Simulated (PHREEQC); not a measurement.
PHREEQC input (ion-association model, wateq4f.dat):

```
SOLUTION 1
  temp 20
  units mol/kgw
  pH 7 charge
  S(-2) 0.270075
  N(-3) 0.27
  Ba 8e-05
  Na 0.00015
END
```

Output (species under 1e-08 mol/kgw left out):

```
Initial solution 1.

-----------------------------Solution composition------------------------------

	Elements           Molality       Moles

	Ba                8.000e-05   8.000e-05
	N(-3)             2.700e-01   2.700e-01
	Na                1.500e-04   1.500e-04
	S(-2)             2.701e-01   2.701e-01

----------------------------Description of solution----------------------------

                                       pH  =   8.181      Charge balance
                                       pe  =   4.000
                        Activity of water  =   0.991
                 Ionic strength (mol/kgw)  =   2.589e-01
                       Mass of water (kg)  =   1.000e+00
                 Total alkalinity (eq/kg)  =   2.703e-01
                       Temperature (°C)  =  20.00
                  Electrical balance (eq)  =   1.647e-15
 Percent error, 100*(Cat-|An|)/(Cat+|An|)  =   0.00
                               Iterations  =   6
                                  Total H  = 1.123623e+02
                                  Total O  = 5.550622e+01

----------------------------Distribution of species----------------------------

                                               Log       Log       Log    mole V
   Species          Molality    Activity  Molality  Activity     Gamma  cm³/mol

   OH-             1.484e-06   1.021e-06    -5.829    -5.991    -0.162     (0)
   H2O             5.551e+01   9.908e-01     1.744    -0.004     0.000     18.05
Ba            8.000e-05
   Ba+2            8.000e-05   2.197e-05    -4.097    -4.658    -0.561     (0)
N(-3)         2.700e-01
   NH4+            2.585e-01   1.910e-01    -0.588    -0.719    -0.131     (0)
   NH3             1.153e-02   1.153e-02    -1.938    -1.938     0.000     (0)
Na            1.500e-04
   Na+             1.500e-04   1.099e-04    -3.824    -3.959    -0.135     (0)
S(-2)         2.701e-01
   HS-             2.588e-01   1.780e-01    -0.587    -0.750    -0.162     (0)
   H2S             1.131e-02   1.200e-02    -1.947    -1.921     0.026     (0)
   S-2             8.386e-06   2.303e-06    -5.076    -5.638    -0.561     (0)

------------------------------Saturation indices-------------------------------

  Phase               SI** log IAP   log K(293 K,   1 atm)

  H2(g)           -24.36    -27.49   -3.13  H2
  H2O(g)           -1.65     -0.00    1.64  H2O
  H2S(g)           -0.98     -1.92   -0.94  H2S
  NH3(g)           -3.81     -1.94    1.87  NH3
  O2(g)           -36.19    -39.05   -2.85  O2
  Sulfur           17.49      2.36  -15.12  S

**For a gas, SI = log10(fugacity). Fugacity = pressure * phi / 1 atm.
  For ideal gases, phi = 1.
```

No solid was allowed to form. Complexes and solids missing from the database can't appear. The polysulfide entries of wateq4f.dat were taken out for this run. Rows of some solids may be left out of the saturation table. The pe isn't typed and stays at its default of 4, so the indices of metals, sulfur and redox gases mean little.
